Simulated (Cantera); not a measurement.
# Dilute partial oxidation

An isothermal, constant-pressure homogeneous reactor starts with C2H4 : O2 : N2 = 0.0051 : 0.013 : 0.22 (molar parts), equivalence ratio 1.2, at 1273 K and 1430 Torr.

Model: GRI-Mech 3.0 (53 species, 325 reactions), integrated in Cantera. GRI-Mech 3.0 was tuned for natural gas; its chemistry of ethylene as a main component is partial and can be far from experiment. The temperature is held fixed by assumption; the heat of reaction is taken as removed at once.

```json
[
 {"t (s)": "2.00e-5", "x C2H4": "0.0214", "x O2": "0.0546", "x N2O": "<1e-12", "x H2O2": "<1e-12", "x HCN": "<1e-12", "x C2H6": "<1e-12"},
 {"t (s)": "7.19e-5", "x C2H4": "0.0214", "x O2": "0.0546", "x N2O": "<1e-12", "x H2O2": "1.43e-12", "x HCN": "<1e-12", "x C2H6": "<1e-12"},
 {"t (s)": "0.000258", "x C2H4": "0.00670", "x O2": "0.0324", "x N2O": "6.90e-9", "x H2O2": "3.21e-5", "x HCN": "2.23e-8", "x C2H6": "0.000109"},
 {"t (s)": "0.000928", "x C2H4": "1.71e-7", "x O2": "0.00832", "x N2O": "7.22e-8", "x H2O2": "6.30e-7", "x HCN": "1.11e-7", "x C2H6": "1.35e-8"},
 {"t (s)": "0.00334", "x C2H4": "<1e-12", "x O2": "5.67e-6", "x N2O": "3.53e-9", "x H2O2": "1.21e-8", "x HCN": "1.57e-8", "x C2H6": "<1e-12"},
 {"t (s)": "0.0120", "x C2H4": "<1e-12", "x O2": "1.26e-7", "x N2O": "9.50e-10", "x H2O2": "6.77e-10", "x HCN": "1.52e-8", "x C2H6": "<1e-12"},
 {"t (s)": "0.0431", "x C2H4": "<1e-12", "x O2": "6.98e-9", "x N2O": "2.40e-9", "x H2O2": "4.51e-11", "x HCN": "1.50e-8", "x C2H6": "<1e-12"},
 {"t (s)": "0.155", "x C2H4": "<1e-12", "x O2": "4.52e-10", "x N2O": "5.37e-9", "x H2O2": "2.79e-12", "x HCN": "1.49e-8", "x C2H6": "<1e-12"},
 {"t (s)": "0.557", "x C2H4": "<1e-12", "x O2": "3.12e-11", "x N2O": "4.86e-9", "x H2O2": "<1e-12", "x HCN": "1.48e-8", "x C2H6": "<1e-12"},
 {"t (s)": "2.00", "x C2H4": "<1e-12", "x O2": "2.73e-12", "x N2O": "1.42e-9", "x H2O2": "<1e-12", "x HCN": "1.48e-8", "x C2H6": "<1e-12"}
]
```
x: mole fraction; the columns are a selection and need not sum to one.

Equilibrium at this temperature and pressure: C2H4 <1e-12, O2 <1e-12, N2O <1e-12, H2O2 <1e-12, HCN 1.13e-9, C2H6 <1e-12 (gas phase only).
